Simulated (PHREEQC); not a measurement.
1.8 mol of Quartz (SiO2) reacts with 1 kg of water at 25 °C by the database's rate law, with 1 m² per mol, salt factor 1. O2 is buffered at 0.21 atm. No CO2 enters from the air. Precipitation was switched off in this run.

Base run: PHREEQC, ion-association model, phreeqc.dat. Each further column changes one thing. The table gives dissolved Si (mol/kgw).

```csv
time (s),base,surface area ten times larger,temperature from 25 to 40 °C
200000,7.31e-9,7.31e-8,4.16e-8
502000,1.84e-8,1.83e-7,?
1260000,4.61e-8,4.60e-7,2.62e-7
3170000,1.16e-7,1.15e-6,?
1.26e7,4.60e-7,?,2.60e-6
3.17e7,1.15e-6,1.10e-5,6.47e-6
7.96e7,2.87e-6,2.54e-5,?
2.00e8,7.06e-6,5.27e-5,3.69e-5
```

Fill in the missing entries.


- 502000, temperature from 25 to 40 °C: 1.04e-7
- 3170000, temperature from 25 to 40 °C: 6.58e-7
- 1.26e7, surface area ten times larger: 4.51e-6
- 7.96e7, temperature from 25 to 40 °C: 1.58e-5

 At this temperature some constants are extrapolated from 25 °C, and those without enthalpy data are left unchanged.
